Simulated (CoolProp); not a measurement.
The fluid at 350.93 K and 12.3 MPa (stagnation) flows isentropically through a choked orifice. The same conditions are run with several fluids, on thermodynamics alone (safety and materials aside).

The numbers come from the reference Helmholtz-energy equation of state of each fluid (nitrous oxide: Lemmon 2006; CHF3 (R23): Penoncello 2003; oxygen: Schmidt 1985; normal hydrogen: Leachman 2009) in CoolProp.

```
fluid            throat to inlet pressure ratio  mass flux (kg/(m² s))  throat temperature (K)
---------------  ------------------------------  ---------------------  ----------------------
nitrous oxide                             0.544                  46600                   307.5
CHF3 (R23)                                0.537                  61800                   318.7
oxygen                                    0.516                  28800                   289.0
normal hydrogen                           0.517                   6920                   290.3
```

Above 300 K oxygen's equation is extrapolated.
